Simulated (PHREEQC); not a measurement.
Synthetic water in mg/kgw, 25 °C, pH 7.88, pe 9.9:

```csv
constituent,mg/kgw
Na,179
K,0.239
Ca,173
Mg,16.5
Cl,440
S(6) as SO4,173
Alkalinity as HCO3,122
Cd,8.22
```

Valence states are taken as typed.

Model: ion-association model, wateq4f.dat, run in PHREEQC.

**Question.** Give the saturation index SI = log(IAP/K) of Gypsum (CaSO4:2H2O), Brucite (Mg(OH)2), Cd(OH)2 (Cd(OH)2), Magnesite (MgCO3), Nahcolite (NaHCO3), Halite (NaCl), before anything precipitates. Which could form?

**Answer.** Gypsum -1.19; Brucite -4.54; Cd(OH)2 -2.55; Magnesite -0.67; Nahcolite -4.42; Halite -5.73. All of them are undersaturated. (pH 7.88.)

A positive SI says that a solid can form, not how fast.
